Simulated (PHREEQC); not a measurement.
PHREEQC input (ion-association model, wateq4f.dat):

```
SOLUTION 1
  temp 35
  units mol/kgw
  pH 7 charge
  S(6) 0.013
  Ag 0.026
  N(5) 0.00011
  K 0.00011
END
```

Output:

```
Initial solution 1.

-----------------------------Solution composition------------------------------

	Elements           Molality       Moles

	Ag                2.600e-02   2.600e-02
	K                 1.100e-04   1.100e-04
	N(5)              1.100e-04   1.100e-04
	S(6)              1.300e-02   1.300e-02

----------------------------Description of solution----------------------------

                                       pH  =   6.819      Charge balance
                                       pe  =   4.000
                        Activity of water  =   0.999
                 Ionic strength (mol/kgw)  =   3.388e-02
                       Mass of water (kg)  =   1.000e+00
                 Total alkalinity (eq/kg)  =  -3.506e-18
                       Temperature (°C)  =  35.00
                  Electrical balance (eq)  =  -1.009e-14
 Percent error, 100*(Cat-|An|)/(Cat+|An|)  =  -0.00
                               Iterations  =   4
                                  Total H  = 1.110124e+02
                                  Total O  = 5.555855e+01

----------------------------Distribution of species----------------------------

                                               Log       Log       Log    mole V
   Species          Molality    Activity  Molality  Activity     Gamma  cm³/mol

   H+              1.749e-07   1.517e-07    -6.757    -6.819    -0.062      0.00
   OH-             1.622e-07   1.353e-07    -6.790    -6.869    -0.079     (0)
   H2O             5.551e+01   9.994e-01     1.744    -0.000     0.000     18.12
Ag            2.600e-02
   Ag+             2.339e-02   1.966e-02    -1.631    -1.706    -0.075     (0)
   AgSO4-          2.609e-03   2.193e-03    -2.584    -2.659    -0.075     (0)
   AgNO3           9.061e-07   9.132e-07    -6.043    -6.039     0.003     (0)
   AgOH            1.285e-07   1.295e-07    -6.891    -6.888     0.003     (0)
   Ag(OH)2-        1.015e-12   8.536e-13   -11.993   -12.069    -0.075     (0)
H(0)          2.935e-25
   H2              1.468e-25   1.479e-25   -24.833   -24.830     0.003     (0)
K             1.100e-04
   K+              1.054e-04   8.805e-05    -3.977    -4.055    -0.078     (0)
   KSO4-           4.557e-06   3.861e-06    -5.341    -5.413    -0.072     (0)
N(5)          1.100e-04
   NO3-            1.091e-04   9.057e-05    -3.962    -4.043    -0.081     (0)
   AgNO3           9.061e-07   9.132e-07    -6.043    -6.039     0.003     (0)
O(0)          5.008e-40
   O2              2.504e-40   2.524e-40   -39.601   -39.598     0.003     (0)
S(6)          1.300e-02
   SO4-2           1.039e-02   5.271e-03    -1.984    -2.278    -0.295     (0)
   AgSO4-          2.609e-03   2.193e-03    -2.584    -2.659    -0.075     (0)
   KSO4-           4.557e-06   3.861e-06    -5.341    -5.413    -0.072     (0)
   HSO4-           1.159e-07   9.751e-08    -6.936    -7.011    -0.075     (0)

------------------------------Saturation indices-------------------------------

  Phase               SI** log IAP   log K(308 K,   1 atm)

  Ag2O             -2.11     10.23   12.33  Ag2O
  AgMetal           7.20     -5.71  -12.91  Ag
  H2(g)           -21.64    -24.83   -3.19  H2
  H2O(g)           -1.26     -0.00    1.26  H2O
  O2(g)           -36.64    -39.60   -2.96  O2

**For a gas, SI = log10(fugacity). Fugacity = pressure * phi / 1 atm.
  For ideal gases, phi = 1.
```

Precipitation was switched off in this run. Complexes and solids missing from the database can't appear. Rows of some solids may be left out of the saturation table. The pe isn't typed and stays at its default of 4, so the indices of metals, sulfur and redox gases mean little. Solids whose constants lack an enthalpy keep their 25 °C log K in the table.
